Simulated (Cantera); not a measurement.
# Gas-phase reforming

An isothermal, constant-pressure homogeneous reactor starts with 56.4 % CH4, 41.2 % H2O, 2.37 % N2, at 1550 K and 6.10 bar.

Detailed kinetics in Cantera: GRI-Mech 3.0 (53 species, 325 reactions). GRI-Mech 3.0 stops at C3 and has no aromatics, soot or wall deposition, so with more carbon than oxygen in the feed, carbon stays in small species such as C2H2 where larger ones or solid carbon would form.

```tsv
t (s)	x CH4	x H2O	x H2O2	x CH3	x HO2	x CH2CO	x O
2.00e-5	0.564	0.412	<1e-12	0.000111	<1e-12	<1e-12	1.12e-12
8.60e-5	0.564	0.412	<1e-12	0.000144	<1e-12	2.80e-12	1.86e-12
0.000369	0.561	0.412	<1e-12	0.000192	<1e-12	7.16e-10	3.29e-12
0.00159	0.545	0.409	<1e-12	0.000249	<1e-12	2.02e-7	5.51e-12
0.00682	0.479	0.393	<1e-12	0.000201	<1e-12	8.06e-6	3.70e-12
0.0293	0.332	0.353	<1e-12	0.000127	<1e-12	2.31e-5	1.78e-12
0.126	0.200	0.309	<1e-12	8.60e-5	<1e-12	2.76e-5	1.47e-12
0.541	0.194	0.257	<1e-12	8.09e-5	<1e-12	1.77e-5	1.35e-12
2.33	0.185	0.169	<1e-12	7.00e-5	<1e-12	6.61e-6	1.02e-12
10.0	0.148	0.0845	<1e-12	5.12e-5	<1e-12	2.12e-6	<1e-12
```
x: mole fraction; the columns are a selection and need not sum to one.

Equilibrium at this temperature and pressure: CH4 0.0742, H2O 8.67e-5, H2O2 <1e-12, CH3 2.34e-5, HO2 <1e-12, CH2CO 6.73e-7, O <1e-12 (gas phase only).
